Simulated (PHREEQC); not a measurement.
PHREEQC input (ion-association model, wateq4f.dat):

```
SOLUTION 1
  temp 25
  units mmol/kgw
  pH 7 charge
  F 4.5
  Ag 4.5
  S(6) 37
  Mn(2) 37
END
```

Output (species under 1e-12 mol/kgw left out):

```
Initial solution 1.

-----------------------------Solution composition------------------------------

	Elements           Molality       Moles

	Ag                4.500e-03   4.500e-03
	F                 4.500e-03   4.500e-03
	Mn(2)             3.700e-02   3.700e-02
	S(6)              3.700e-02   3.700e-02

----------------------------Description of solution----------------------------

                                       pH  =   6.673      Charge balance
                                       pe  =   4.000
                        Activity of water  =   0.999
                 Ionic strength (mol/kgw)  =   9.542e-02
                       Mass of water (kg)  =   1.000e+00
                 Total alkalinity (eq/kg)  =  -1.452e-17
                       Temperature (°C)  =  25.00
                  Electrical balance (eq)  =   2.782e-15
 Percent error, 100*(Cat-|An|)/(Cat+|An|)  =   0.00
                               Iterations  =   6
                                  Total H  = 1.110124e+02
                                  Total O  = 5.565422e+01

----------------------------Distribution of species----------------------------

                                               Log       Log       Log    mole V
   Species          Molality    Activity  Molality  Activity     Gamma  cm³/mol

   H+              2.569e-07   2.125e-07    -6.590    -6.673    -0.082      0.00
   OH-             6.150e-08   4.705e-08    -7.211    -7.327    -0.116     (0)
   H2O             5.551e+01   9.988e-01     1.744    -0.001     0.000     18.07
Ag            4.500e-03
   Ag+             3.839e-03   3.009e-03    -2.416    -2.522    -0.106     (0)
   AgSO4-          6.390e-04   5.009e-04    -3.195    -3.300    -0.106     (0)
   AgF             2.174e-05   2.223e-05    -4.663    -4.653     0.010     (0)
   AgOH            1.384e-08   1.414e-08    -7.859    -7.849     0.010     (0)
F             4.500e-03
   F-              4.213e-03   3.224e-03    -2.375    -2.492    -0.116     (0)
   MnF+            2.639e-04   2.075e-04    -3.579    -3.683    -0.105     (0)
   AgF             2.174e-05   2.223e-05    -4.663    -4.653     0.010     (0)
   HF              1.005e-06   1.027e-06    -5.998    -5.988     0.010     (0)
   HF2-            1.661e-08   1.271e-08    -7.780    -7.896    -0.116     (0)
   H2F2            2.691e-12   2.751e-12   -11.570   -11.561     0.010     (0)
Mn(2)         3.700e-02
   Mn+2            2.292e-02   9.302e-03    -1.640    -2.031    -0.392     (0)
   MnSO4           1.381e-02   1.412e-02    -1.860    -1.850     0.010     (0)
   MnF+            2.639e-04   2.075e-04    -3.579    -3.683    -0.105     (0)
   MnOH+           1.430e-06   1.124e-06    -5.845    -5.949    -0.105     (0)
S(6)          3.700e-02
   SO4-2           2.255e-02   8.536e-03    -1.647    -2.069    -0.422     (0)
   MnSO4           1.381e-02   1.412e-02    -1.860    -1.850     0.010     (0)
   AgSO4-          6.390e-04   5.009e-04    -3.195    -3.300    -0.106     (0)
   HSO4-           2.262e-07   1.764e-07    -6.645    -6.754    -0.108     (0)

------------------------------Saturation indices-------------------------------

  Phase               SI** log IAP   log K(298 K,   1 atm)

  Ag2O             -4.28      8.30   12.58  Ag2O
  AgF:4H2O         -5.57     -5.02    0.55  AgF:4H2O
  AgMetal           6.99     -6.52  -13.51  Ag
  Birnessite      -10.94     32.66   43.60  MnO2
  H2(g)           -21.35    -24.50   -3.15  H2
  H2O(g)           -1.51     -0.00    1.51  H2O
  Hausmannite      -5.75     55.28   61.03  Mn3O4
  Manganite        -3.35     21.99   25.34  MnOOH
  MnSO4            -6.77     -4.10    2.67  MnSO4
  Nsutite          -9.91     32.66   42.56  MnO2
  O2(g)           -40.50    -43.39   -2.89  O2
  Pyrochroite      -3.89     11.31   15.20  Mn(OH)2
  Pyrolusite       -8.72     32.66   41.38  MnO2

**For a gas, SI = log10(fugacity). Fugacity = pressure * phi / 1 atm.
  For ideal gases, phi = 1.
```

Precipitation was switched off in this run. Complexes and solids missing from the database can't appear. Rows of some solids may be left out of the saturation table. The pe isn't typed and stays at its default of 4, so the indices of metals, sulfur and redox gases mean little.
